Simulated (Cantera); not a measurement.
## Reactions in the system N-O-Zr

Standard-state values (1 bar) from the NASA 1993 polynomials, evaluated with Cantera. Values are per mole of reaction as written; species without (g) are pure solids or liquids, kept so even where they would boil at 1 bar. ZrN: taken at fixed stoichiometry.

2 Zr + 2 NO(g) → 2 ZrN + O2(g)

| T (K) | ΔH° (kJ) | ΔS° (J/K) | ΔG° (kJ) | log10 K | condensed phases |
|---|---|---|---|---|---|
| 1048 | -905.2 | -204.2 | -691.2 | 34.45 | Zr(α), ZrN(s) |
| 1248 | -910.5 | -208.9 | -649.8 | 27.20 | Zr(β), ZrN(s) |
| 1448 | -906.8 | -206.2 | -608.3 | 21.94 | Zr(β), ZrN(s) |
| 1648 | -903.1 | -203.8 | -567.3 | 17.98 | Zr(β), ZrN(s) |
| 1848 | -899.5 | -201.7 | -526.8 | 14.89 | Zr(β), ZrN(s) |
| 2048 | -896.2 | -200.0 | -486.6 | 12.41 | Zr(β), ZrN(s) |
| 2248 | -936.4 | -218.9 | -444.3 | 10.32 | Zr(l), ZrN(s) |
| 2448 | -935.1 | -218.4 | -400.6 | 8.55 | Zr(l), ZrN(s) |

ZrO2(g) + N(g) → NO2(g) + Zr

```tsv
T (K)	ΔH° (kJ)	ΔS° (J/K)	ΔG° (kJ)	log10 K	condensed phases
1048	-151.5	-148.4	4.0	-0.20	Zr(α)
1248	-146.1	-143.6	33.1	-1.39	Zr(β)
1448	-144.8	-142.6	61.7	-2.23	Zr(β)
1648	-143.1	-141.5	90.2	-2.86	Zr(β)
1848	-140.9	-140.3	118.3	-3.34	Zr(β)
2048	-138.2	-138.9	146.3	-3.73	Zr(β)
2248	-113.4	-127.3	172.7	-4.01	Zr(l)
2448	-108.9	-125.3	197.9	-4.22	Zr(l)
```
